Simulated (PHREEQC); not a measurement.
Consider water at 2.7 °C with 0.0465 mol/kgw MgSO4, 1.65e-05 mol/kgw MnCl2 and 2.5e-05 mol/kgw KBr. It is in equilibrium with CO2 at log p = -3.4 (atm). Otherwise closed; pH follows from the charge balance.

All values are PHREEQC results (ion-association model, wateq4f.dat), not measurements.

**Question.** Give the saturation index SI = log(IAP/K) of Epsomite (MgSO4:7H2O), Magnesite (MgCO3), Rhodochrosite (MnCO3), before anything precipitates. Which could form?

**Answer.** Epsomite -1.58; Magnesite -4.68; Rhodochrosite -4.74. All of them are undersaturated. (pH 5.63.)

At this temperature some constants are extrapolated from 25 °C, and those without enthalpy data are left unchanged.

A positive SI says that a solid can form, not how fast.
